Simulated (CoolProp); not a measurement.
A single-stage vapour-compression cycle with the fluid: evaporating at 241.15 K (dew point), condensing at 290.15 K (bubble point), superheat 8 K, subcooling 0 K, compressor efficiency 0.7, no pressure losses. The same conditions are run with several fluids, on thermodynamics alone (safety and materials aside).

The numbers come from the reference Helmholtz-energy equation of state of each fluid (vinyl chloride: Thol 2022; R1234yf: Lemmon 2022; CH2F2 (R32): Tillner-Roth 1997; fluoroethane (R161): Wu 2012; R134a: Tillner-Roth 1994; ammonia: Gao 2020) in CoolProp.

```csv
fluid,cooling COP,pressure ratio,discharge temperature (K),refrigerating effect (kJ/kg),volumetric capacity (kJ/m³)
vinyl chloride,___,6.85,371.3,303,418
R1234yf,2.68,5.99,___,___,651
CH2F2 (R32),2.68,___,379.1,283,___
fluoroethane (R161),2.81,5.68,349.6,325,1020
R134a,2.78,6.79,___,162,631
ammonia,___,7.19,444.1,1160,1060
```

Problem. Some entries are withheld; supply them.

Solution. 
- vinyl chloride, cooling COP: 2.89
- R1234yf, discharge temperature (K): 311.3
- R1234yf, refrigerating effect (kJ/kg): 126
- CH2F2 (R32), pressure ratio: 5.39
- CH2F2 (R32), volumetric capacity (kJ/m³): 1910
- R134a, discharge temperature (K): 327.2
- ammonia, cooling COP: 2.74
